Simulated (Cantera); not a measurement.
Cantera with NASA thermochemical tables; ideal gases at 1 bar, condensed phases pure. Values are per mole of reaction as written; species without (g) are pure solids or liquids, kept so even where they would boil at 1 bar.

### Question
Between 850 and 1850 K, where is each reaction favourable under standard conditions?
- NO2(g) + 2 Mg(g) = N(g) + 2 MgO

### Answer
- NO2(g) + 2 Mg(g) = N(g) + 2 MgO: ΔG° is -786 kJ at 850 K and -494 kJ at 1850 K; it stays negative (K > 1). ΔH° is -1014 kJ and ΔS° -281 J/K at 1850 K.
